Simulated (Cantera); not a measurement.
## Reactions in the system Cr-N-O

Standard-state values (1 bar) from the NASA 1993 polynomials, evaluated with Cantera. Values are per mole of reaction as written; species without (g) are pure solids or liquids, kept so even where they would boil at 1 bar.

Cr2O3 + 2 N(g) → 3 O(g) + 2 CrN

| T (K) | ΔH° (kJ) | ΔS° (J/K) | ΔG° (kJ) | log10 K |
|---|---|---|---|---|
| 898 | 704.6 | 175.5 | 546.9 | -31.81 |
| 1098 | 704.6 | 175.6 | 511.8 | -24.35 |
| 1298 | 704.7 | 175.7 | 476.7 | -19.18 |
| 1498 | 704.9 | 175.8 | 441.6 | -15.40 |
| 1698 | 705.2 | 176.0 | 406.4 | -12.50 |
| 1898 | 705.6 | 176.2 | 371.2 | -10.21 |
